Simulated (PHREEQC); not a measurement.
Predominance of Fe at 10 °C: total Fe 0.0005 mol/kgw, S(6) 0.018, in an inert sodium salt; pH is set by adding NaOH or an inert acid, and the ionic strength runs from 0.080 to 0.20 mol/kgw over the map. No CO2 enters from the air. The second axis is log10 of total F in mol/kgw; Fe is present as Fe(3), under 0.21 atm of O2. Solids allowed: Hematite, Jarosite-Na. Others were left out.  Each point names the form that holds most of the Fe.

The numbers come from PHREEQC with the ion-association model, wateq4f.dat.

```
log total F | pH from 1 to 13 in steps of 0.75
  -2.6 | 3  1  1  1  1  1  1  1  1  1  1  1  1  1  1  1  1
 -3.02 | 3  1  1  1  1  1  1  1  1  1  1  1  1  1  1  1  1
 -3.43 | 2  1  1  1  1  1  1  1  1  1  1  1  1  1  1  1  1
 -3.85 | 2  1  1  1  1  1  1  1  1  1  1  1  1  1  1  1  1
 -4.27 | 2  1  1  1  1  1  1  1  1  1  1  1  1  1  1  1  1
 -4.68 | 2  1  1  1  1  1  1  1  1  1  1  1  1  1  1  1  1
  -5.1 | 2  1  1  1  1  1  1  1  1  1  1  1  1  1  1  1  1
 -5.52 | 2  1  1  1  1  1  1  1  1  1  1  1  1  1  1  1  1
 -5.93 | 2  1  1  1  1  1  1  1  1  1  1  1  1  1  1  1  1
 -6.35 | 2  1  1  1  1  1  1  1  1  1  1  1  1  1  1  1  1
 -6.77 | 2  1  1  1  1  1  1  1  1  1  1  1  1  1  1  1  1
 -7.18 | 2  1  1  1  1  1  1  1  1  1  1  1  1  1  1  1  1
  -7.6 | 2  1  1  1  1  1  1  1  1  1  1  1  1  1  1  1  1
```

Key: 1 = Hematite (solid), 2 = FeSO4+, 3 = FeF+2.

Phases and species missing from the database can't appear, and slow reactions may keep a real system off this map. Away from 25 °C the constants follow the database's enthalpies or fits; those with neither stay at their 25 °C values. Fluoro complexes past AlF4- and FeF3 are missing from the database.
